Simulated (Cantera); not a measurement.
Input (Python, Cantera) and output of one run.

```python
import numpy as np
import cantera as ct

gas_names = """
    H H2O2
""".split()
cond_names = """
    NbO(s) NbO(L) Nb(cr) Nb(L)
""".split()


def load(file, names, dense=False):
    # The tables refer to 1 bar. Condensed volumes are neglected.
    table = {s.name: s for s in ct.Species.list_from_file(file)}
    out = []
    for n in names:
        d = dict(table[n].input_data)
        d["thermo"] = dict(d["thermo"], **{"reference-pressure": 1e5})
        if dense:
            d["equation-of-state"] = {"model": "constant-volume", "density": "1e6 g/cm^3"}
        out.append(ct.Species.from_dict(d))
    return out


species = {s.name: s for s in load("nasa_gas.yaml", gas_names) + load("nasa_condensed.yaml", cond_names)}
# Each term lists the table entries of one substance; the one whose range holds T is used.
reactions = {
    '2 NbO + 2 H(g) = 2 Nb + H2O2(g)':
        [(-2, ['NbO(s)', 'NbO(L)']), (-2, ['H']), (2, ['Nb(cr)', 'Nb(L)']), (1, ['H2O2'])],
}


def pick(names, T):
    return next(species[n] for n in names if species[n].thermo.min_temp <= T <= species[n].thermo.max_temp)


results = []
for label, terms in reactions.items():
    print(label)
    print("     T/K   dH/kJ  dS/(J/K)   dG/kJ   log10 K")
    for T in [1050, 1125, 1200, 1275, 1350, 1425, 1500, 1575, 1650, 1725, 1800]:
        used = [(nu, pick(names, T)) for nu, names in terms]
        dH = sum(nu * s.thermo.h(T) for nu, s in used) / 1e6
        dS = sum(nu * s.thermo.s(T) for nu, s in used) / 1e3
        dG = dH - T * dS / 1e3
        logK = -dG * 1e6 / (ct.gas_constant * T * np.log(10))
        results.append((label, T, dH, dS, dG, logK, [s.name for _, s in used]))
        print(f"{T:8g} {dH:8.1f} {dS:8.1f} {dG:8.1f} {logK:8.2f}")
```

Output:

```
2 NbO + 2 H(g) = 2 Nb + H2O2(g)
     T/K   dH/kJ  dS/(J/K)   dG/kJ   log10 K
    1050    245.1    -51.8    299.4   -14.90
    1125    243.1    -53.5    303.4   -14.09
    1200    241.2    -55.2    307.5   -13.38
    1275    239.3    -56.7    311.7   -12.77
    1350    237.5    -58.1    316.0   -12.23
    1425    235.6    -59.5    320.4   -11.74
    1500    233.8    -60.7    324.9   -11.31
    1575    232.0    -61.9    329.5   -10.93
    1650    230.2    -63.0    334.2   -10.58
    1725    228.5    -64.0    338.9   -10.26
    1800    226.7    -65.0    343.8    -9.98
```

Source: NASA polynomial tables (part measured, part estimated), evaluated in Cantera. NbO: taken at fixed stoichiometry. Condensed species are held in their standard states even where they would react or evaporate.
